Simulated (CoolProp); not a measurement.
Vapour-liquid equilibrium of R125 (1) + CF3OCH3 (HFE-143m) (2) at -21.15 °C; x and y are mole fractions of (1).

Computed with CoolProp (multi-fluid Helmholtz-energy mixture model, Lemmon 2005 and Akasaka 2012; pair parameters Bell 2016).

**Question.** Give the bubble pressure and the first vapour's composition at x = 0.25, 0.55, 0.95. Is there an azeotrope?

**Answer.** x = 0.25: 160.5 kPa, y = 0.465; x = 0.55: 223.7 kPa, y = 0.766; x = 0.95: 311.8 kPa, y = 0.981. No azeotrope shows between x = 0.05 and 0.95.

The pair parameters rest on a limited set of measurements; away from them the model extrapolates.
